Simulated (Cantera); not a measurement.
Input (Python, Cantera) and output of one run.

```python
import numpy as np
import cantera as ct

gas_names = """
    NH3 O3 H2 O2 NO
""".split()
cond_names = """
    Cr2O3(s) Cr2O3(L) CrN(s) Cr2N(s)
""".split()


def load(file, names, dense=False):
    # The tables refer to 1 bar. Condensed volumes are neglected.
    table = {s.name: s for s in ct.Species.list_from_file(file)}
    out = []
    for n in names:
        d = dict(table[n].input_data)
        d["thermo"] = dict(d["thermo"], **{"reference-pressure": 1e5})
        if dense:
            d["equation-of-state"] = {"model": "constant-volume", "density": "1e6 g/cm^3"}
        out.append(ct.Species.from_dict(d))
    return out


species = {s.name: s for s in load("nasa_gas.yaml", gas_names) + load("nasa_condensed.yaml", cond_names)}
# Each term lists the table entries of one substance; the one whose range holds T is used.
reactions = {
    'Cr2O3 + 2 NH3(g) = O3(g) + 2 CrN + 3 H2(g)':
        [(-1, ['Cr2O3(s)', 'Cr2O3(L)']), (-2, ['NH3']), (1, ['O3']), (2, ['CrN(s)']), (3, ['H2'])],
    '4 CrN + O2(g) = 2 Cr2N + 2 NO(g)':
        [(-4, ['CrN(s)']), (-1, ['O2']), (2, ['Cr2N(s)']), (2, ['NO'])],
}


def pick(names, T):
    return next(species[n] for n in names if species[n].thermo.min_temp <= T <= species[n].thermo.max_temp)


results = []
for label, terms in reactions.items():
    print(label)
    print("     T/K   dH/kJ  dS/(J/K)   dG/kJ   log10 K")
    for T in [950, 975, 1000, 1025, 1050, 1075, 1100, 1125, 1150, 1175, 1200]:
        used = [(nu, pick(names, T)) for nu, names in terms]
        dH = sum(nu * s.thermo.h(T) for nu, s in used) / 1e6
        dS = sum(nu * s.thermo.s(T) for nu, s in used) / 1e3
        dG = dH - T * dS / 1e3
        logK = -dG * 1e6 / (ct.gas_constant * T * np.log(10))
        results.append((label, T, dH, dS, dG, logK, [s.name for _, s in used]))
        print(f"{T:8g} {dH:8.1f} {dS:8.1f} {dG:8.1f} {logK:8.2f}")
```

It prints:

```
Cr2O3 + 2 NH3(g) = O3(g) + 2 CrN + 3 H2(g)
     T/K   dH/kJ  dS/(J/K)   dG/kJ   log10 K
     950   1152.1    275.0    890.9   -48.98
     975   1152.5    275.3    884.0   -47.36
    1000   1152.8    275.7    877.1   -45.82
    1025   1153.1    276.0    870.2   -44.35
    1050   1153.4    276.3    863.3   -42.95
    1075   1153.7    276.5    856.4   -41.61
    1100   1153.9    276.8    849.5   -40.34
    1125   1154.2    277.0    842.6   -39.12
    1150   1154.4    277.2    835.7   -37.96
    1175   1154.6    277.3    828.7   -36.84
    1200   1154.8    277.5    821.8   -35.77
4 CrN + O2(g) = 2 Cr2N + 2 NO(g)
     T/K   dH/kJ  dS/(J/K)   dG/kJ   log10 K
     950    392.6    179.3    222.2   -12.22
     975    392.6    179.3    217.8   -11.67
    1000    392.6    179.4    213.3   -11.14
    1025    392.7    179.4    208.8   -10.64
    1050    392.8    179.5    204.3   -10.16
    1075    392.9    179.6    199.8    -9.71
    1100    393.0    179.7    195.3    -9.27
    1125    393.1    179.8    190.8    -8.86
    1150    393.3    180.0    186.3    -8.46
    1175    393.5    180.1    181.8    -8.08
    1200    393.7    180.3    177.3    -7.72
```

Cantera with NASA thermochemical tables; ideal gases at 1 bar, condensed phases pure. Condensed species are held in their standard states even where they would react or evaporate.
